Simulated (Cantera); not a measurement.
Input: 1 mol Pb, 0.52 mol CO, 0.49 mol NH3, at 1000 K and 0.100 bar.

Method: chemical equilibrium by Gibbs-energy minimisation in Cantera with the NASA 1993 tables (ideal gas, pure condensed phases). Candidate condensed phases: C, C6H6, C7H8, C8H18, H2O, Pb, PbO, PbO2, Pb3O4; 139 gas species. Rates play no part.

Base state: H2 0.486, CO 0.333, N2 0.166, H2O 0.00640, CO2 0.00628, CH4 0.00226, Pb 0.000162 (mole fractions); condensed: C(graphite) + Pb(l).

What changes in the equilibrium state with this change: temperature from 1000 K to 848.15 K?


```tsv
species	before	after
H2	0.486	0.473
N2	0.166	0.189
CO	0.333	0.183
CO2	0.00628	0.0765
H2O	0.00640	0.0639
CH4	0.00226	0.0143
Pb	0.000162	3.01e-6
NH3	8.04e-6	2.67e-5
C(graphite), mol	0.0154	0.164
Pb(l), mol	1.000	1.000
```

What changes in the equilibrium state with this change: NH3 from 0.49 to 9.5 mol?


```json
[
 {"species": "H2", "before": "0.486", "after": "0.727"},
 {"species": "N2", "before": "0.166", "after": "0.244"},
 {"species": "CO", "before": "0.333", "after": "0.0247"},
 {"species": "Pb", "before": "0.000162", "after": "0.000162"},
 {"species": "CO2", "before": "0.00628", "after": "9.02e-5"},
 {"species": "H2O", "before": "0.00640", "after": "0.00185"},
 {"species": "C(graphite), mol", "before": "0.0154", "after": "0"},
 {"species": "Pb(l), mol", "before": "1.000", "after": "0.997"}
]
```

What changes in the equilibrium state with this change: temperature from 1000 K to 1573.15 K?


```csv
species,before,after
Pb,0.000162,0.400
H2,0.486,0.294
CO,0.333,0.208
N2,0.166,0.0980
Pb2,<1e-9,0.000217
H,5.00e-9,6.98e-5
CH4,0.00226,2.50e-6
CO2,0.00628,9.84e-6
"C(graphite), mol",0.0154,0
"Pb(l), mol",1.000,0
```
